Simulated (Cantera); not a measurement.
Feed: 1 mol Si(CH3)4, a varied amount of H2, equilibrated at 110 Pa.

Method: chemical equilibrium by Gibbs-energy minimisation in Cantera with the NASA 1993 tables (ideal gas, pure condensed phases). Candidate condensed phases: C, C6H6, C7H8, C8H18, Si, SiC; 87 gas species. Kinetics and transport are ignored.

Stable condensed phases, one row left out:

```
T in K \ n(H2) in mol
          1.7  3.1  5.7   10   19   34   62  110  210  370  680 1200
   2348     A    A    A    A    A    A    A    A    A    A    B    B
   2248     C    C    A    A    A    A    A    A    A    A    B    B
   2048     C    C    C    C    C    C    C    C    A    A    A    A
   1948     C    C    C    C    C    C    C    C    C    C    C    A
   1848     C    C    C    C    C    C    C    C    C    C    C    C
   1748     C    C    C    C    C    C    C    C    C    C    C    C
   1648     C    C    C    C    C    C    C    C    C    C    C    C
   1548     C    C    C    C    C    C    C    C    C    C    C    C
   1448     C    C    C    C    C    C    C    C    C    C    C    C
   1348     C    C    C    C    C    C    C    C    C    C    C    C
```

A: C; B: gas only; C: C + SiC.

**Question.** Give the row for 2148 K.

**Answer.** 1.7: C + SiC; 3.1: C + SiC; 5.7: C + SiC; 10: C + SiC; 19: C + SiC; 34: C + SiC; 62: C; 110: C; 210: C; 370: C; 680: C; 1200: gas only.
